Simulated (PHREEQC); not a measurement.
0.01 mol of Chalcedony (SiO2) is brought to equilibrium with 1 kg of water holding 100 mmol/kgw NaCl, at 25 °C, the pH being set by adding NaOH or HCl. Oxygen is held at 0.21 atm. No CO2 enters from the air. Solids allowed: Chalcedony. Others were left out.

Base run: PHREEQC, ion-association model, phreeqc.dat. Each further column changes one thing. The table gives H3SiO4- (mol/kgw).

```json
[
 {"pH": "4", "base": "5.35e-10", "temperature from 25 to 55 °C": "2.68e-9", "temperature from 25 to 80 °C": "7.56e-9"},
 {"pH": "4.8", "base": "3.38e-9", "temperature from 25 to 55 °C": "1.69e-8", "temperature from 25 to 80 °C": "4.77e-8"},
 {"pH": "5.6", "base": "2.13e-8", "temperature from 25 to 55 °C": "1.07e-7", "temperature from 25 to 80 °C": "3.01e-7"},
 {"pH": "6.4", "base": "1.34e-7", "temperature from 25 to 55 °C": "6.72e-7", "temperature from 25 to 80 °C": "1.90e-6"},
 {"pH": "7.2", "base": "8.48e-7", "temperature from 25 to 55 °C": "4.24e-6", "temperature from 25 to 80 °C": "1.20e-5"},
 {"pH": "8", "base": "5.35e-6", "temperature from 25 to 55 °C": "2.68e-5", "temperature from 25 to 80 °C": "7.56e-5"},
 {"pH": "8.8", "base": "3.38e-5", "temperature from 25 to 55 °C": "0.000169", "temperature from 25 to 80 °C": "0.000477"},
 {"pH": "9.6", "base": "0.000213", "temperature from 25 to 55 °C": "0.00107", "temperature from 25 to 80 °C": "0.00302"},
 {"pH": "10.4", "base": "0.00135", "temperature from 25 to 55 °C": "0.00678", "temperature from 25 to 80 °C": "0.00910"},
 {"pH": "11.2", "base": "0.00856", "temperature from 25 to 55 °C": "0.00882", "temperature from 25 to 80 °C": "0.00736"},
 {"pH": "12", "base": "0.00872", "temperature from 25 to 55 °C": "0.00534", "temperature from 25 to 80 °C": "0.00255"}
]
```

 Constants without temperature data keep their 25 °C values here.
